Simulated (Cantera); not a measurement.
Source: NASA polynomial tables (part measured, part estimated), evaluated in Cantera. Values are per mole of reaction as written; species without (g) are pure solids or liquids, kept so even where they would boil at 1 bar. TiO: taken at fixed stoichiometry.

2 TiCl3 + 2 TiO → TiO2 + 3 TiCl2, with ΔH° = 37.6 kJ and ΔS° = -36.9 J/K at 300 K.

Q: How far is the shortcut ΔG° ≈ ΔH°(300 K) − T·ΔS°(300 K) from the full temperature-dependent value at 448, 473, 498, 523, 548 K?

A: 
```json
[
 {"T (K)": "448", "shortcut (kJ)": "54.1", "full (kJ)": "54.3", "difference (kJ)": "-0.2", "difference in log10 K": "0.03"},
 {"T (K)": "473", "shortcut (kJ)": "55.0", "full (kJ)": "55.3", "difference (kJ)": "-0.3", "difference in log10 K": "0.03"},
 {"T (K)": "498", "shortcut (kJ)": "56.0", "full (kJ)": "56.3", "difference (kJ)": "-0.3", "difference in log10 K": "0.04"},
 {"T (K)": "523", "shortcut (kJ)": "56.9", "full (kJ)": "57.3", "difference (kJ)": "-0.4", "difference in log10 K": "0.04"},
 {"T (K)": "548", "shortcut (kJ)": "57.8", "full (kJ)": "58.3", "difference (kJ)": "-0.5", "difference in log10 K": "0.05"}
]
```
The shortcut ignores the heat-capacity change of the reaction.
